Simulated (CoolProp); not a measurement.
Vapour-liquid equilibrium of R134a (1) + CF3OCH3 (HFE-143m) (2) at 298.2 K; x and y are mole fractions of (1).

Values from CoolProp's multi-fluid Helmholtz-energy mixture model, Tillner-Roth 1994 and Akasaka 2012; pair parameters Bell 2016.

```tsv
x	bubble pressure, mixture model (bar)	bubble pressure, Raoult's law (bar)	y, mixture model	y, Raoult's law
0.05	5.817	5.797	0.059	0.057
0.125	5.911	5.866	0.144	0.142
0.2	5.999	5.934	0.225	0.225
0.275	6.081	6.002	0.304	0.305
0.35	6.158	6.071	0.381	0.384
0.425	6.231	6.139	0.456	0.461
0.5	6.300	6.208	0.530	0.537
0.575	6.364	6.276	0.602	0.611
0.65	?	6.344	?	0.683
0.725	6.482	6.413	0.744	0.753
0.8	6.536	6.481	?	0.823
0.875	6.586	6.550	0.884	0.890
0.95	6.634	6.618	0.954	0.957
```

Problem. Some entries are withheld; supply them.

Solution. 
- 0.65, bubble pressure, mixture model (bar): 6.425
- 0.65, y, mixture model: 0.673
- 0.8, y, mixture model: 0.814

The largest gap from Raoult's law is +1.5 % in bubble pressure, at x = 0.425. No azeotrope shows between x = 0.05 and 0.95.

Pair parameters are fitted to limited data, so mixtures are less certain than the pure fluids.
